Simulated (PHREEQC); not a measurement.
PHREEQC input (ion-association model, phreeqc.dat):

```
SOLUTION 1
  temp 25
  units mmol/kgw
  pH 7 charge
  B 3.4
  F 13.6
  Cu(2) 1.7
  Cl 21
END
```

Output (species under 1e-10 mol/kgw left out):

```
Initial solution 1.

-----------------------------Solution composition------------------------------

	Elements           Molality       Moles

	B                 3.400e-03   3.400e-03
	Cl                2.100e-02   2.100e-02
	Cu(2)             1.700e-03   1.700e-03
	F                 1.360e-02   1.360e-02

----------------------------Description of solution----------------------------

                                       pH  =   1.754      Charge balance
                                       pe  =   4.000
    Specific Conductance (µS/cm,  25°C)  = 7888
                        Density (g/cm³)  =   0.99783
                               Volume (L)  =   1.00341
                        Activity of water  =   0.999
                 Ionic strength (mol/kgw)  =   2.497e-02
                       Mass of water (kg)  =   1.000e+00
                 Total alkalinity (eq/kg)  =  -3.120e-02
                       Temperature (°C)  =  25.00
                  Electrical balance (eq)  =   1.401e-12
 Percent error, 100*(Cat-|An|)/(Cat+|An|)  =   0.00
                               Iterations  =  13
                                  Total H  = 1.110414e+02
                                  Total O  = 5.551018e+01

----------------------------Distribution of species----------------------------

                                               Log       Log       Log    mole V
   Species          Molality    Activity  Molality  Activity     Gamma  cm³/mol

   H+              1.998e-02   1.761e-02    -1.699    -1.754    -0.055      0.00
   H2O             5.551e+01   9.991e-01     1.744    -0.000     0.000     18.07
B             3.400e-03
   BF4-            1.969e-03   1.692e-03    -2.706    -2.772    -0.066     (0)
   H3BO3           1.247e-03   1.254e-03    -2.904    -2.902     0.002     39.23
   BF3OH-          1.446e-04   1.243e-04    -3.840    -3.906    -0.066     (0)
   BF2(OH)2-       3.946e-05   3.391e-05    -4.404    -4.470    -0.066     (0)
   BF(OH)3-        1.102e-07   9.470e-08    -6.958    -7.024    -0.066     (0)
Cl            2.100e-02
   Cl-             2.095e-02   1.794e-02    -1.679    -1.746    -0.067     18.19
   CuCl+           5.252e-05   4.504e-05    -4.280    -4.346    -0.067      0.76
   CuCl2           4.314e-07   4.339e-07    -6.365    -6.363     0.002     31.02
Cu(2)         1.700e-03
   Cu+2            1.643e-03   9.331e-04    -2.784    -3.030    -0.246    -26.26
   CuCl+           5.252e-05   4.504e-05    -4.280    -4.346    -0.067      0.76
   CuF+            3.746e-06   3.220e-06    -5.426    -5.492    -0.066     (0)
   CuCl2           4.314e-07   4.339e-07    -6.365    -6.363     0.002     31.02
   CuOH+           6.174e-10   5.294e-10    -9.209    -9.276    -0.067     (0)
F             1.360e-02
   HF              4.979e-03   5.008e-03    -2.303    -2.300     0.002     12.50
   BF4-            1.969e-03   1.692e-03    -2.706    -2.772    -0.066     (0)
   F-              2.219e-04   1.896e-04    -3.654    -3.722    -0.068     -1.20
   BF3OH-          1.446e-04   1.243e-04    -3.840    -3.906    -0.066     (0)
   BF2(OH)2-       3.946e-05   3.391e-05    -4.404    -4.470    -0.066     (0)
   HF2-            4.239e-06   3.644e-06    -5.373    -5.438    -0.066     22.18
   CuF+            3.746e-06   3.220e-06    -5.426    -5.492    -0.066     (0)
   BF(OH)3-        1.102e-07   9.470e-08    -6.958    -7.024    -0.066     (0)

------------------------------Saturation indices-------------------------------

  Phase               SI** log IAP   log K(298 K,   1 atm)

  H2(g)           -11.56    -14.66   -3.10  H2
  H2O(g)           -1.50     -0.00    1.50  H2O
  O2(g)           -60.17    -63.06   -2.89  O2

**For a gas, SI = log10(fugacity). Fugacity = pressure * phi / 1 atm.
  For ideal gases, phi = 1.
```

This is a speciation only: nothing precipitates in the calculation. Real BF4- forms and hydrolyses slowly; the run takes it at equilibrium. Rows of some solids may be left out of the saturation table. The pe isn't typed and stays at its default of 4, so the indices of metals, sulfur and redox gases mean little. The printed conductance leaves out ions that have no diffusion coefficient in the database.
